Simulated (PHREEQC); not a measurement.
Part of a PHREEQC output (ion-association model, phreeqc.dat) (species under 1e-09 mol/kgw left out):

```
Initial solution 1.

-----------------------------Solution composition------------------------------

	Elements           Molality       Moles

	F                 3.200e-04   3.200e-04
	N(-3)             6.000e-05   6.000e-05

----------------------------Description of solution----------------------------

                                       pH  =   3.725      Charge balance
                                       pe  =   4.000
    Specific Conductance (µS/cm,  25°C)  = 84
                        Density (g/cm³)  =   0.99925
                               Volume (L)  =   1.00076
                        Activity of water  =   1.000
                 Ionic strength (mol/kgw)  =   2.519e-04
                       Mass of water (kg)  =   1.000e+00
                 Total alkalinity (eq/kg)  =  -2.600e-04
                       Temperature (°C)  =  25.00
                           Pressure (atm)  = 50.00
                  Electrical balance (eq)  =   1.809e-17
 Percent error, 100*(Cat-|An|)/(Cat+|An|)  =   0.00
                               Iterations  =   8
                                  Total H  = 1.110129e+02
                                  Total O  = 5.550622e+01

----------------------------Distribution of species----------------------------

                                               Log       Log       Log    mole V
   Species          Molality    Activity  Molality  Activity     Gamma  cm³/mol

   H+              1.919e-04   1.885e-04    -3.717    -3.725    -0.008      0.00
   H2O             5.551e+01   1.000e+00     1.744    -0.000     0.000     18.03
F             3.200e-04
   F-              2.519e-04   2.473e-04    -3.599    -3.607    -0.008     -1.19
   HF              6.802e-05   6.802e-05    -4.167    -4.167     0.000     12.60
   HF2-            6.434e-08   6.318e-08    -7.192    -7.199    -0.008     22.06
N(-3)         6.000e-05
   NH4+            6.000e-05   5.891e-05    -4.222    -4.230    -0.008     18.03

------------------------------Saturation indices-------------------------------

  Phase               SI** log IAP   log K(298 K,  50 atm)

  H2(g)           -15.50    -18.62   -3.13  H2
  H2O(g)           -1.49     -0.00    1.49  H2O
  NH3(g)          -11.53     -9.76    1.77  NH3
  O2(g)           -52.26    -55.18   -2.92  O2

**For a gas, SI = log10(fugacity). Fugacity = pressure * phi / 1 atm.
  For ideal gases, phi = 1.
```

**Question.** What share of the F does its main species hold, and what mean charge does dissolved F carry?

**Answer.** F- holds 79 % of the F; over all its species the charge per F is -0.79.

No solid was allowed to form. Species that the database lacks are ignored. Under pressure, the constants of complexes without a molar volume in the database are unreliable. Rows of some solids may be left out of the saturation table. The pe isn't typed and stays at its default of 4, so the indices of metals, sulfur and redox gases mean little. Solids without a molar volume get a wrong pressure term in the table.
